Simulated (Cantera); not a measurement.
An adiabatic, constant-volume homogeneous reactor starts with C₂H₄ : O₂ : N₂ : CO₂ = 1 : 2 : 7.52 : 0.45 (molar parts), equivalence ratio 1.5, at 1025 K and 0.454 atm. Integrator tolerance rtol = 1e-08.

Computed with Cantera and GRI-Mech 3.0 (53 species, 325 reactions). GRI-Mech 3.0 was tuned for natural gas; its chemistry of ethylene as a main component is partial and can be far from experiment.

```tsv
quantity	before	after
temperature at 0.100 s	1025 K	2926 K
equilibrium temperature	2796 K	2926 K
x(C₂H₄) at 0.100 s	0.0912 (gas-phase equilibrium <1e-12)	<1e-12 (gas-phase equilibrium <1e-12)
x(O₂) at 0.100 s	0.182 (gas-phase equilibrium 0.00320)	0.00731 (gas-phase equilibrium 0.00731)
x(CO₂) at 0.100 s	0.0410 (gas-phase equilibrium 0.0618)	0.0497 (gas-phase equilibrium 0.0497)
x(HCO) at 0.100 s	9.13e-12 (gas-phase equilibrium 2.46e-7)	3.06e-7 (gas-phase equilibrium 3.06e-7)
x(H₂O₂) at 0.100 s	1.59e-8 (gas-phase equilibrium 9.53e-8)	1.30e-7 (gas-phase equilibrium 1.30e-7)
x(CH₂O) at 0.100 s	3.31e-7 (gas-phase equilibrium 2.89e-9)	2.38e-9 (gas-phase equilibrium 2.38e-9)
x(H₂) at 0.100 s	3.58e-7 (gas-phase equilibrium 0.0370)	0.0400 (gas-phase equilibrium 0.0400)
time of steepest temperature rise	not reached	56.6 µs
```

**Question.** Name the change that produced these shifts.
A. initial temperature 1025 to 1473 K
B. initial temperature 1025 to 1450 K
C. pressure from 0.454 atm to 3.16 atm
D. initial temperature 1025 to 1525 K

**Answer.** D, initial temperature 1025 to 1525 K
